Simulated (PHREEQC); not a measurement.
0.2 mol of Barite (BaSO4) is brought to equilibrium with 1 kg of water holding 0.0035 mol/kgw CaCl2, at several temperatures. Oxygen alone is held at its pressure in air (log pO2 = -0.68). No CO2 enters from the air. Only these solids could form: Barite.

Equilibrium calculation in PHREEQC: ion-association model, wateq4f.dat.

```csv
T (°C),dissolved Ba (mol/kgw),dissolved S (mol/kgw),CaSO4 (mol/kgw)
10,1.27e-5,1.27e-5,2.69e-6
18,1.55e-5,1.55e-5,3.46e-6
26,1.83e-5,1.83e-5,4.29e-6
34,2.11e-5,2.11e-5,5.18e-6
42,2.38e-5,2.38e-5,6.08e-6
50,2.62e-5,2.62e-5,6.98e-6
58,2.84e-5,2.84e-5,7.83e-6
66,3.03e-5,3.03e-5,8.61e-6
74,3.18e-5,3.18e-5,9.29e-6
82,3.29e-5,3.29e-5,9.87e-6
90,3.36e-5,3.36e-5,1.03e-5
```

Away from 25 °C the constants follow the database's enthalpies or fits; those with neither stay at their 25 °C values.
